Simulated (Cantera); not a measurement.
Charge: 1 mol acetone, 2.1 mol H2, equilibrated at 1848 K and 0.00630 bar.

Equilibrium computed with Cantera from the NASA thermochemical tables; the gas is ideal and each condensed phase is pure. Candidate condensed phases: C, C6H6, C7H8, C8H18, H2O; 110 gas species. The feed counts by its element totals alone. Equilibrium is a limit: real reactors are often held back by kinetics, nucleation or transport.

Base state: H2 0.830, CO 0.163, H 0.00609, C2H2 (acetylene) 0.000214 (mole fractions); condensed: C(graphite).

Problem. What changes in the equilibrium state with this change: acetone replaced by C2H4?

Solution. 
```json
[
 {"species": "H2", "before": "0.830", "after": "0.993"},
 {"species": "H", "before": "0.00609", "after": "0.00666"},
 {"species": "C2H2 (acetylene)", "before": "0.000214", "after": "0.000256"},
 {"species": "CO", "before": "0.163", "after": "0"},
 {"species": "C(graphite), mol", "before": "2.00", "after": "2.00"}
]
```

Problem. What changes in the equilibrium state with this change: temperature from 1848 K to 673.15 K?

Solution. 
| species | before | after |
|---|---|---|
| H2 | 0.830 | 0.779 |
| H2O | 1.93e-7 | 0.108 |
| CH4 | 2.86e-6 | 0.0582 |
| CO | 0.163 | 0.0203 |
| CO2 | 9.49e-9 | 0.0343 |
| H | 0.00609 | <1e-9 |
| C2H2 (acetylene) | 0.000214 | <1e-9 |
| C(graphite), mol | 2.00 | 2.43 |
